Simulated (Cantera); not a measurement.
Predominance diagram of B at 927 °C against the partial pressures of O2 and N2 (log10, bar). Source: NASA polynomial tables (part measured, part estimated), evaluated in Cantera. Candidates: B(s), BN(s), B2O3(l). Only these pure phases compete in this equilibrium. 

```
log p(N2) \ log p(O2)
        columns: -29, -26.8, -24.5, -22.3, -20.1, -17.8, -15.6, -13.4, -11.2, -8.9, -6.7, -4.5, -2.2, 0
      1  A A A A A B B B B B B B B B
   -0.1  A A A A A B B B B B B B B B
   -1.3  A A A A B B B B B B B B B B
   -2.4  A A A A B B B B B B B B B B
   -3.6  A A A A B B B B B B B B B B
   -4.7  A A A B B B B B B B B B B B
   -5.9  A A A B B B B B B B B B B B
     -7  A A B B B B B B B B B B B B
   -8.1  A A B B B B B B B B B B B B
   -9.3  A A B B B B B B B B B B B B
  -10.4  A B B B B B B B B B B B B B
  -11.6  A B B B B B B B B B B B B B
  -12.7  C B B B B B B B B B B B B B
  -13.9  C B B B B B B B B B B B B B
    -15  C B B B B B B B B B B B B B
```

A: BN(s); B: B2O3(l); C: B(s).
